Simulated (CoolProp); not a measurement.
The fluid at 293.15 K and 4.19 MPa (liquid) is heated at constant pressure to 394.1 K. The same conditions are run with several fluids, on thermodynamics alone (safety and materials aside).

Model: reference Helmholtz-energy equation of state of each fluid (R1234ze(Z): Akasaka 2019; octamethyltrisiloxane (MDM): Thol 2017; o-xylene: Zhou 2012; R125: Lemmon 2005; R123: Younglove 1994), in CoolProp.

### Question
Rank R1234ze(Z), octamethyltrisiloxane (MDM), o-xylene, R125, R123 by heat (kJ/kg), highest first.

### Answer
o-xylene (193), R125 (192), octamethyltrisiloxane (MDM) (190), R1234ze(Z) (143), R123 (108)

```tsv
fluid	final phase	final density (kg/m³)
R1234ze(Z)	liquid	925
octamethyltrisiloxane (MDM)	liquid	725
o-xylene	liquid	797
R125	supercritical	207
R123	liquid	1200
```
